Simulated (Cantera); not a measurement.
An adiabatic, constant-volume homogeneous reactor starts with C2H4 : O2 : N2 = 1 : 3 : 11.3 (molar parts), equivalence ratio 1.0, at 975 K and 17.8 atm. Integrator tolerance rtol = 1e-08.

Computed with Cantera and GRI-Mech 3.0 (53 species, 325 reactions). GRI-Mech 3.0 was tuned for natural gas; its chemistry of ethylene as a main component is partial and can be far from experiment. The pressure lies above the range GRI-Mech 3.0 was tuned for (to about 10 atm). Below about 1000 K GRI-Mech 3.0 lacks low-temperature oxidation paths. Above 3000 K some thermodynamic fits are extrapolated.

Question: What does this change do: N2 11.3 to 22 parts?

Answer: 
```json
[
 {"quantity": "time of steepest temperature rise", "before": "53.8 ms", "after": "0.155 s"},
 {"quantity": "temperature at 0.600 s", "before": "3090 K", "after": "2563 K"},
 {"quantity": "equilibrium temperature", "before": "3090 K", "after": "2563 K"},
 {"quantity": "x(C2H4) at 0.600 s", "before": "<1e-12 (gas-phase equilibrium <1e-12)", "after": "<1e-12 (gas-phase equilibrium <1e-12)"},
 {"quantity": "x(O2) at 0.600 s", "before": "0.0144 (gas-phase equilibrium 0.0144)", "after": "0.00312 (gas-phase equilibrium 0.00312)"},
 {"quantity": "x(H2O) at 0.600 s", "before": "0.112 (gas-phase equilibrium 0.112)", "after": "0.0738 (gas-phase equilibrium 0.0738)"},
 {"quantity": "x(H2) at 0.600 s", "before": "0.00736 (gas-phase equilibrium 0.00736)", "after": "0.00155 (gas-phase equilibrium 0.00155)"},
 {"quantity": "x(O) at 0.600 s", "before": "0.00240 (gas-phase equilibrium 0.00240)", "after": "0.000160 (gas-phase equilibrium 0.000160)"},
 {"quantity": "x(OH) at 0.600 s", "before": "0.0125 (gas-phase equilibrium 0.0125)", "after": "0.00201 (gas-phase equilibrium 0.00201)"}
]
```

Question: What does this change do: 0.035 parts H2 added?

Answer: 
| quantity | before | after |
|---|---|---|
| time of steepest temperature rise | 53.8 ms | 8.81 ms |
| temperature at 0.600 s | 3090 K | 3093 K |
| equilibrium temperature | 3090 K | 3093 K |
| x(C2H4) at 0.600 s | <1e-12 (gas-phase equilibrium <1e-12) | <1e-12 (gas-phase equilibrium <1e-12) |
| x(O2) at 0.600 s | 0.0144 (gas-phase equilibrium 0.0144) | 0.0139 (gas-phase equilibrium 0.0139) |
| x(H2O) at 0.600 s | 0.112 (gas-phase equilibrium 0.112) | 0.114 (gas-phase equilibrium 0.114) |
| x(H2) at 0.600 s | 0.00736 (gas-phase equilibrium 0.00736) | 0.00767 (gas-phase equilibrium 0.00767) |
| x(O) at 0.600 s | 0.00240 (gas-phase equilibrium 0.00240) | 0.00238 (gas-phase equilibrium 0.00238) |
| x(OH) at 0.600 s | 0.0125 (gas-phase equilibrium 0.0125) | 0.0126 (gas-phase equilibrium 0.0126) |
